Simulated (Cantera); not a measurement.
Input (Python, Cantera):

```python
import numpy as np
import cantera as ct

gas = ct.Solution("gri30.yaml")
gas.TPX = 1200, 270000, {'C2H4': 1, 'O2': 4.76, 'N2': 27.6}
reactor = ct.IdealGasReactor(gas, energy="on", clone=False)
net = ct.ReactorNet([reactor])
net.rtol, net.atol = 1e-08, 1e-16
show = ['C2H4', 'O2', 'CH2CO', 'C2H2', 'OH', 'CO2']
times = np.geomspace(5e-06, 3, 11)

steps = ct.SolutionArray(gas, extra=["t"])
rows = []
print(f"{'t/s':>10s}{'T/K':>9s}{'P/Pa':>11s}" + "".join(f"{s:>11s}" for s in show))
for t in times:
    while net.time < t:
        t_next = net.step()
        steps.append(gas.state, t=t_next)
    rows.append([np.interp(t, steps.t, y) for y in (steps.T, steps.P, *steps(*show).X.T)])
    print(f"{t:10.3e}{rows[-1][0]:9.1f}{rows[-1][1]:11.4g}" + "".join(f"{x:11.3e}" for x in rows[-1][2:]))
rate = np.gradient(steps.T, steps.t)
print("integrator steps:", len(steps.t))
if steps.T.max() > steps.T[0] + 200:
    print(f"time of steepest temperature rise: {steps.t[rate.argmax()]:.4e} s")
gas.TPX = 1200, 270000, {'C2H4': 1, 'O2': 4.76, 'N2': 27.6}
gas.equilibrate("UV")
print(f"equilibrium (UV): T = {gas.T:.1f} K  " + "  ".join(f"{s} {gas[s].X[0]:.3e}" for s in show))
```

Output:

```
       t/s      T/K       P/Pa       C2H4         O2      CH2CO       C2H2         OH        CO2
 5.000e-06   1200.0    2.7e+05  2.998e-02  1.427e-01  1.579e-12  2.538e-09  2.561e-13  9.937e-19
 1.891e-05   1200.0    2.7e+05  2.998e-02  1.427e-01  1.644e-11  9.602e-09  6.827e-13  4.044e-17
 7.155e-05   1200.0    2.7e+05  2.998e-02  1.427e-01  1.741e-10  3.633e-08  2.414e-12  1.521e-15
 2.707e-04   1200.0    2.7e+05  2.998e-02  1.427e-01  1.372e-08  1.381e-07  1.311e-10  2.556e-13
 1.024e-03   2468.9  5.576e+05  2.198e-28  5.244e-02  1.152e-20  9.938e-23  4.556e-03  5.645e-02
 3.873e-03   2461.5  5.559e+05  1.950e-28  5.089e-02  1.042e-20  8.711e-23  4.422e-03  5.653e-02
 1.465e-02   2449.7  5.531e+05  1.600e-28  4.843e-02  8.792e-21  7.004e-23  4.214e-03  5.665e-02
 5.542e-02   2446.4  5.524e+05  1.513e-28  4.774e-02  8.373e-21  6.583e-23  4.157e-03  5.668e-02
 2.096e-01   2446.4  5.524e+05  1.513e-28  4.774e-02  8.372e-21  6.581e-23  4.157e-03  5.668e-02
 7.931e-01   2446.4  5.524e+05  1.513e-28  4.774e-02  8.372e-21  6.581e-23  4.157e-03  5.668e-02
 3.000e+00   2446.4  5.524e+05  1.513e-28  4.774e-02  8.372e-21  6.581e-23  4.157e-03  5.668e-02
integrator steps: 1777
time of steepest temperature rise: 6.0616e-04 s
equilibrium (UV): T = 2446.4 K  C2H4 1.876e-28  O2 4.774e-02  CH2CO 1.134e-20  C2H2 7.576e-23  OH 4.157e-03  CO2 5.668e-02
```

Computed with Cantera and GRI-Mech 3.0 (53 species, 325 reactions). GRI-Mech 3.0 was tuned for natural gas; its chemistry of ethylene as a main component is partial and can be far from experiment.
